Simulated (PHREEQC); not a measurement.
Part of a PHREEQC output (ion-association model, phreeqc.dat) (species under 1e-09 mol/kgw left out):

```
Initial solution 1.

-----------------------------Solution composition------------------------------

	Elements           Molality       Moles

	B                 1.400e-02   1.400e-02
	C(4)              4.174e-03   4.174e-03  Equilibrium with CO2(g)
	Cu(2)             2.300e-01   2.300e-01
	N(5)              4.600e-01   4.600e-01

----------------------------Description of solution----------------------------

                                       pH  =   3.651      Charge balance
                                       pe  =   4.000
    Specific Conductance (µS/cm,  15°C)  = 26690
                        Density (g/cm³)  =   1.03470
                               Volume (L)  =   1.00918
                        Activity of water  =   0.988
                 Ionic strength (mol/kgw)  =   6.897e-01
                       Mass of water (kg)  =   1.000e+00
                 Total alkalinity (eq/kg)  =  -1.531e-17
                       Total CO2 (mol/kg)  =   4.174e-03
                       Temperature (°C)  =  15.00
                  Electrical balance (eq)  =   2.460e-17
 Percent error, 100*(Cat-|An|)/(Cat+|An|)  =   0.00
                               Iterations  =  11
                                  Total H  = 1.110550e+02
                                  Total O  = 5.693686e+01

----------------------------Distribution of species----------------------------

                                               Log       Log       Log    mole V
   Species          Molality    Activity  Molality  Activity     Gamma  cm³/mol

   H+              2.949e-04   2.232e-04    -3.530    -3.651    -0.121      0.00
   H2O             5.551e+01   9.880e-01     1.744    -0.005     0.000     18.03
B             1.400e-02
   H3BO3           1.400e-02   1.641e-02    -1.854    -1.785     0.069     38.36
   H2BO3-          4.659e-08   3.503e-08    -7.332    -7.456    -0.124     (0)
C(4)          4.174e-03
   CO2             3.888e-03   4.557e-03    -2.410    -2.341     0.069     33.93
   CuHCO3+         2.736e-04   2.057e-04    -3.563    -3.687    -0.124     (0)
   HCO3-           1.135e-05   7.692e-06    -4.945    -5.114    -0.169     26.26
   CuCO3           3.142e-07   3.683e-07    -6.503    -6.434     0.069     (0)
   (CO2)2          2.293e-07   2.687e-07    -6.640    -6.571     0.069     67.86
Cu(2)         2.300e-01
   Cu+2            2.297e-01   5.336e-02    -0.639    -1.273    -0.634    -25.36
   CuHCO3+         2.736e-04   2.057e-04    -3.563    -3.687    -0.124     (0)
   CuOH+           3.742e-06   2.362e-06    -5.427    -5.627    -0.200     (0)
   Cu2(OH)2+2      2.734e-06   8.742e-07    -5.563    -6.058    -0.495     (0)
   CuCO3           3.142e-07   3.683e-07    -6.503    -6.434     0.069     (0)
   Cu(OH)2         1.864e-08   2.185e-08    -7.729    -7.661     0.069     (0)
N(5)          4.600e-01
   NO3-            4.600e-01   2.711e-01    -0.337    -0.567    -0.230     29.20

------------------------------Saturation indices-------------------------------

  Phase               SI** log IAP   log K(288 K,   1 atm)

  CO2(g)           -1.00     -2.34   -1.34  CO2	 Pressure   0.1 atm, phi 0.999
  H2(g)           -15.34    -18.41   -3.07  H2
  H2O(g)           -1.77     -0.01    1.77  H2O
  O2(g)           -56.10    -58.91   -2.81  O2

**For a gas, SI = log10(fugacity). Fugacity = pressure * phi / 1 atm.
  For ideal gases, phi = 1.
```

Q: What share of the C does its main species hold, and what mean charge does dissolved C carry?

A: CO2 holds 93 % of the C; over all its species the charge per C is 0.06.

No solid was allowed to form. Rows of some solids may be left out of the saturation table. The pe isn't typed and stays at its default of 4, so the indices of metals, sulfur and redox gases mean little. Solids whose constants lack an enthalpy keep their 25 °C log K in the table.
